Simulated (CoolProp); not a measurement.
A single-stage vapour-compression cycle with the fluid: evaporating at 195.15 K (dew point), condensing at 244.15 K (bubble point), superheat 0 K, subcooling 2 K, compressor efficiency 0.7, no pressure losses. The same conditions are run with several fluids, on thermodynamics alone (safety and materials aside).

Values from CoolProp's reference Helmholtz-energy equation of state of each fluid (hydrogen chloride: Thol 2018; propane: Lemmon 2009; CHF3 (R23): Penoncello 2003; CH3F (R41): Lemmon 2006; CH2F2 (R32): Tillner-Roth 1997; ethylene: Smukala 2000).

| fluid | cooling COP | pressure ratio | discharge temperature (K) | refrigerating effect (kJ/kg) | volumetric capacity (kJ/m³) |
|---|---|---|---|---|---|
| hydrogen chloride | 2.14 | 7.52 | 404.8 | 356 | 1230 |
| propane | 2.35 | 11.7 | 302.0 | 357 | 146 |
| CHF3 (R23) | 2.17 | 8.20 | 320.1 | 174 | 1000 |
| CH3F (R41) | 2.19 | 8.21 | 360.1 | 386 | 875 |
| CH2F2 (R32) | 2.21 | 13.3 | 381.1 | 334 | 233 |
| ethylene | 2.06 | 5.36 | 314.9 | 313 | 2190 |
